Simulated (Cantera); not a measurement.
Feed: 1 mol CHF₃, 1.3 mol H₂, held at 53.0 mbar.

Method: chemical equilibrium by Gibbs-energy minimisation in Cantera with the NASA 1993 tables (ideal gas, pure condensed phases). Candidate condensed phases: C, C₆H₆, C₇H₈, C₈H₁₈; 95 gas species. Kinetics and transport are ignored. All values below are at 2227 °C.

Base state: HF 0.894, H₂ 0.0742, H 0.0298, C₂H₂ (acetylene) 0.000803, F 0.000749, CF 2.45e-5, C₂H 2.31e-5 (mole fractions); condensed: C(graphite).

Question: What changes in the equilibrium state with this change: H₂ from 1.3 to 6.8 mol?

Answer: 
```tsv
species	before	after
H₂	0.0742	0.583
HF	0.894	0.327
H	0.0298	0.0834
C₂H₂ (acetylene)	0.000803	0.00631
C₄H₂	3.59e-6	2.82e-5
C(graphite), mol	0.994	0.881
```
